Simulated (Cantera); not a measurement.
Cantera run, input and output.

```python
import numpy as np
import cantera as ct

gas = ct.Solution("gri30.yaml")
gas.TPX = 673, 1000000, {'CH4': 1, 'O2': 3.51, 'N2': 13.2}
inlet = ct.Reservoir(gas, clone=True)
gas.equilibrate("HP")  # start burning
reactor = ct.IdealGasConstPressureReactor(gas, energy="on", clone=False)
exhaust = ct.Reservoir(gas, clone=True)
tau = [0.094, 0.034, 0.012, 0.0044, 0.0016, 0.00057, 0.0002, 7.3e-05, 2.6e-05, 9.5e-06][0]
for a, b in ((inlet, reactor), (reactor, exhaust)):
    ct.MassFlowController(a, b, mdot=lambda t: reactor.mass / tau)
net = ct.ReactorNet([reactor])
show = ['CH4', 'O2', 'CH2', 'C2H4', 'H2O2', 'CH2O', 'H2']

rows = []
print(f"{'tau/s':>10s}{'T/K':>9s}" + "".join(f"{s:>11s}" for s in show))
for tau in [0.094, 0.034, 0.012, 0.0044, 0.0016, 0.00057, 0.0002, 7.3e-05, 2.6e-05, 9.5e-06]:
    net.initial_time = 0.0
    net.advance(30 * tau)
    before = gas.X
    net.advance(40 * tau)
    drift = np.max(np.abs(gas.X - before) / (gas.X + 1e-9))
    rows.append([gas.T, *gas[show].X, drift])
    print(f"{tau:10.3e}{gas.T:9.1f}" + "".join(f"{x:11.3e}" for x in gas[show].X))
```

Output:

```
     tau/s      T/K        CH4         O2        CH2       C2H4       H2O2       CH2O         H2
 9.400e-02   1908.9  2.182e-06  8.507e-02  4.473e-09  1.619e-10  1.494e-07  2.463e-07  2.049e-05
 3.400e-02   1908.3  5.591e-06  8.512e-02  1.227e-08  1.025e-09  1.632e-07  6.374e-07  2.570e-05
 1.200e-02   1906.6  1.359e-05  8.518e-02  3.401e-08  5.572e-09  1.966e-07  1.581e-06  3.861e-05
 4.400e-03   1903.3  2.959e-05  8.531e-02  8.873e-08  2.259e-08  2.624e-07  3.549e-06  6.603e-05
 1.600e-03   1896.6  6.184e-05  8.559e-02  2.254e-07  7.685e-08  3.803e-07  7.699e-06  1.228e-04
 5.700e-04   1883.2  1.308e-04  8.625e-02  5.576e-07  2.417e-07  5.791e-07  1.688e-05  2.402e-04
 2.000e-04   1854.6  2.989e-04  8.791e-02  1.321e-06  8.086e-07  9.136e-07  3.915e-05  4.869e-04
 7.300e-05   1772.3  1.016e-03  9.373e-02  2.718e-06  6.277e-06  1.746e-06  1.241e-04  1.159e-03
 2.600e-05    673.0  5.647e-02  1.982e-01  2.177e-33  3.357e-19  9.153e-20  3.039e-18  3.257e-18
 9.500e-06    673.0  5.647e-02  1.982e-01  1.367e-34  1.409e-22  4.915e-21  1.480e-19  1.367e-21
```

Model: GRI-Mech 3.0 (53 species, 325 reactions), integrated in Cantera.
